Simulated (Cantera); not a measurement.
## Reactions in the system Cr-N-O

Cantera with NASA thermochemical tables; ideal gases at 1 bar, condensed phases pure. Values are per mole of reaction as written; species without (g) are pure solids or liquids, kept so even where they would boil at 1 bar.

7 NO2(g) + 3 CrN → 3 CrO3(g) + 5 N2O(g)

```csv
T (K),ΔH° (kJ),ΔS° (J/K),ΔG° (kJ),log10 K
300,-358.2,105.5,-389.8,67.88
500,-364.0,89.9,-409.0,42.72
550,-364.8,88.4,-413.4,39.26
600,-365.6,87.1,-417.8,36.37
650,-366.3,85.9,-422.1,33.92
700,-367.1,84.7,-426.4,31.82
750,-367.9,83.6,-430.6,29.99
```

3 CrO3(g) + 3 NO(g) → 3 CrN + 4 O3(g)

```
T (K)  ΔH° (kJ)  ΔS° (J/K)  ΔG° (kJ)  log10 K
-----  --------  ---------  --------  -------
300       820.2     -362.8     929.1  -161.77
500       828.9     -340.4     999.1  -104.38
550       830.9     -336.6    1016.0   -96.49
600       832.9     -333.1    1032.8   -89.91
650       835.0     -329.8    1049.3   -84.33
700       837.0     -326.7    1065.8   -79.53
750       839.1     -323.8    1082.0   -75.36
```
